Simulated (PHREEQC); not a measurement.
**Arsenic or selenium liquor**

Solution (25 °C): 0.047 mol/kgw H3AsO3, 0.27 mol/kgw NH3 and 0.0051 mol/kgw Na2SO4. Closed to the air; pH follows from the charge balance.

Equilibrium calculation in PHREEQC: ion-association model, wateq4f.dat.

```json
{
  "pH": "10.07",
  "ionic_strength": "0.0561 mol/kgw",
  "activity_of_water": "0.994",
  "total_alkalinity": "270 meq/kg"
}
```

```tsv
species	molality	activity	log γ
NH3	0.227	0.227	0.000
H2AsO3-	0.0428	0.0349	-0.089
NH4+	0.0420	0.0342	-0.089
Na+	0.0101	0.00826	-0.088
H3AsO3	0.00418	0.00423	0.006
SO4-2	0.00404	0.00180	-0.350
NH4SO4-	0.000971	0.000794	-0.087
OH-	0.000144	0.000116	-0.095
NaSO4-	9.07e-5	7.46e-5	-0.085
HAsO3-2	1.84e-6	8.11e-7	-0.356
```

No solid was allowed to form. Species that the database lacks are ignored.
